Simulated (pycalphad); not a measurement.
Source of the numbers: pycalphad with the COST 507 light-alloy database (1999); pressure 1 atm. The database dates from 1999; later assessments differ in places, in temperatures and in the compounds included. Kinetics are ignored, which matters at the lower temperatures.

Molar enthalpy of Hf-0.1272B (wt.%) in equilibrium (SER reference):

```csv
T (K),H (kJ/mol),phases
3400,142.77,liquid
3250,136.21,liquid
3100,129.65,liquid
2950,123.09,liquid
2800,116.52,liquid
2650,109.96,liquid
2550,105.59,liquid
2500,103.40,liquid
2350,76.46,bcc + liquid
2200,68.16,bcc + liquid
2150,63.28,bcc + BM
2100,61.42,bcc + BM
2050,54.40,hcp + BM
1900,48.28,hcp + BM
1750,42.40,hcp + BM
1600,36.76,hcp + BM
1450,31.34,hcp + BM
1300,26.15,hcp + BM
1150,21.19,hcp + BM
1000,16.43,hcp + BM
850,11.87,hcp + BM
700,7.51,hcp + BM
550,3.33,hcp + BM
```

Cooling from 2500 K to 2150 K, across the freezing range, releases 40.1 kJ/mol, or 229 J/g. The slope is 44 J/(mol K) in the liquid and 37 J/(mol K) just below the solidus, where it includes any heat of precipitation. Liquidus 2469 K, solidus 2154 K. Changes were sought between steps of 50 K, so a narrower field can be missed.

Database names, with the compositions (at.%) that they take in these runs: BM: Hf 50 B 50.
